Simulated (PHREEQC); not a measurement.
PHREEQC input (ion-association model, phreeqc.dat):

```
SOLUTION 1
  temp 90
  units mol/kgw
  pH 7 charge
  N(5) 0.132
  Cu(2) 0.06
  Cl 3.8e-05
  K 3.8e-05
END
```

Output (species under 1e-10 mol/kgw left out):

```
Initial solution 1.

-----------------------------Solution composition------------------------------

	Elements           Molality       Moles

	Cl                3.800e-05   3.800e-05
	Cu(2)             6.000e-02   6.000e-02
	K                 3.800e-05   3.800e-05
	N(5)              1.320e-01   1.320e-01

----------------------------Description of solution----------------------------

                                       pH  =   2.030      Charge balance
                                       pe  =   4.000
    Specific Conductance (µS/cm,  90°C)  = 40604
                        Density (g/cm³)  =   0.97437
                               Volume (L)  =   1.03864
                        Activity of water  =   0.997
                 Ionic strength (mol/kgw)  =   1.920e-01
                       Mass of water (kg)  =   1.000e+00
                 Total alkalinity (eq/kg)  =  -1.200e-02
                       Temperature (°C)  =  90.00
                  Electrical balance (eq)  =   8.520e-10
 Percent error, 100*(Cat-|An|)/(Cat+|An|)  =   0.00
                               Iterations  =   8
                                  Total H  = 1.110244e+02
                                  Total O  = 5.590222e+01

----------------------------Distribution of species----------------------------

                                               Log       Log       Log    mole V
   Species          Molality    Activity  Molality  Activity     Gamma  cm³/mol

   H+              1.200e-02   9.326e-03    -1.921    -2.030    -0.109      0.00
   H2O             5.551e+01   9.965e-01     1.744    -0.002     0.000     18.66
Cl            3.800e-05
   Cl-             2.332e-05   1.602e-05    -4.632    -4.795    -0.163     17.52
   CuCl+           1.468e-05   1.014e-05    -4.833    -4.994    -0.161     -7.12
   CuCl2           1.486e-10   1.553e-10    -9.828    -9.809     0.019     70.03
Cu(2)         6.000e-02
   Cu+2            5.999e-02   1.724e-02    -1.222    -1.763    -0.541    -27.37
   CuCl+           1.468e-05   1.014e-05    -4.833    -4.994    -0.161     -7.12
   Cu2(OH)2+2      1.126e-07   2.972e-08    -6.949    -7.527    -0.578     (0)
   CuOH+           2.667e-08   1.843e-08    -7.574    -7.735    -0.161     (0)
   CuCl2           1.486e-10   1.553e-10    -9.828    -9.809     0.019     70.03
K             3.800e-05
   K+              3.800e-05   2.595e-05    -4.420    -4.586    -0.166     10.49
N(5)          1.320e-01
   NO3-            1.320e-01   8.778e-02    -0.879    -1.057    -0.177     32.86

------------------------------Saturation indices-------------------------------

  Phase               SI** log IAP   log K(363 K,   1 atm)

  H2(g)           -12.32    -15.44   -3.12  H2
  H2O(g)           -0.17     -0.00    0.16  H2O
  O2(g)           -41.16    -44.28   -3.11  O2
  Sylvite         -10.55     -9.38    1.17  KCl

**For a gas, SI = log10(fugacity). Fugacity = pressure * phi / 1 atm.
  For ideal gases, phi = 1.
```

This is a speciation only: nothing precipitates in the calculation. Constants without temperature data keep their 25 °C values here. Rows of some solids may be left out of the saturation table. The pe isn't typed and stays at its default of 4, so the indices of metals, sulfur and redox gases mean little. Solids whose constants lack an enthalpy keep their 25 °C log K in the table.
